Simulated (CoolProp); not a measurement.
A simple Rankine cycle with R1234ze(Z): condensing at 330.15 K, boiler at 2.48 MPa, turbine inlet 408.7 K, turbine efficiency 0.9, pump efficiency 0.6, no recuperator. Each further row changes one setting.

Model: reference Helmholtz-energy equation of state, Akasaka 2019, in CoolProp.

| case | thermal efficiency (%) | net work (kJ/kg) | heat in (kJ/kg) | turbine exit temperature (K) | volume ratio over the turbine |
|---|---|---|---|---|---|
| as stated | ? | 27.2 | 222 | 340.6 | 6.42 |
| turbine inlet 428.7 K | 12.6 | 31.8 | 253 | 366.5 | 5.84 |
| condensing temperature 322.15 K | 13.5 | 31.5 | 233 | 333.7 | 8.05 |
| boiler pressure 1.74 MPa | 10.5 | 25.3 | 243 | 362.2 | 3.90 |
| turbine efficiency 0.8 | 10.7 | ? | 222 | 343.9 | ? |

Problem. Complete the blanks.

Solution. 
- as stated, thermal efficiency (%): 12.3
- turbine efficiency 0.8, net work (kJ/kg): 23.9
- turbine efficiency 0.8, volume ratio over the turbine: 6.52
